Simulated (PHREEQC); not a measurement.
PHREEQC input (ion-association model, phreeqc.dat):

```
SOLUTION 1
  temp 25
  units mol/kgw
  pH 7 charge
  F 0.0768
  N(-3) 0.037
END
```

Output (species under 1e-10 mol/kgw left out):

```
Initial solution 1.

-----------------------------Solution composition------------------------------

	Elements           Molality       Moles

	F                 7.680e-02   7.680e-02
	N(-3)             3.700e-02   3.700e-02

----------------------------Description of solution----------------------------

                                       pH  =   3.080      Charge balance
                                       pe  =   4.000
    Specific Conductance (µS/cm,  25°C)  = 4350
                        Density (g/cm³)  =   0.99805
                               Volume (L)  =   1.00412
                        Activity of water  =   0.998
                 Ionic strength (mol/kgw)  =   3.796e-02
                       Mass of water (kg)  =   1.000e+00
                 Total alkalinity (eq/kg)  =  -3.980e-02
                       Temperature (°C)  =  25.00
                  Electrical balance (eq)  =  -1.589e-11
 Percent error, 100*(Cat-|An|)/(Cat+|An|)  =  -0.00
                               Iterations  =   7
                                  Total H  = 1.112002e+02
                                  Total O  = 5.550622e+01

----------------------------Distribution of species----------------------------

                                               Log       Log       Log    mole V
   Species          Molality    Activity  Molality  Activity     Gamma  cm³/mol

   H+              9.621e-04   8.321e-04    -3.017    -3.080    -0.063      0.00
   H2O             5.551e+01   9.981e-01     1.744    -0.001     0.000     18.07
F             7.680e-02
   HF              3.441e-02   3.471e-02    -1.463    -1.460     0.004     12.50
   F-              3.353e-02   2.782e-02    -1.475    -1.556    -0.081     -1.16
   HF2-            4.427e-03   3.705e-03    -2.354    -2.431    -0.077     22.21
N(-3)         3.700e-02
   NH4+            3.700e-02   3.038e-02    -1.432    -1.517    -0.086     18.09
   NH3             2.062e-08   2.080e-08    -7.686    -7.682     0.004     24.42

------------------------------Saturation indices-------------------------------

  Phase               SI** log IAP   log K(298 K,   1 atm)

  H2(g)           -14.21    -17.31   -3.10  H2
  H2O(g)           -1.50     -0.00    1.50  H2O
  NH3(g)           -9.48     -7.68    1.80  NH3
  O2(g)           -54.87    -57.76   -2.89  O2

**For a gas, SI = log10(fugacity). Fugacity = pressure * phi / 1 atm.
  For ideal gases, phi = 1.
```

Precipitation was switched off in this run. Species that the database lacks are ignored. Rows of some solids may be left out of the saturation table. The pe isn't typed and stays at its default of 4, so the indices of metals, sulfur and redox gases mean little. The printed conductance leaves out ions that have no diffusion coefficient in the database.
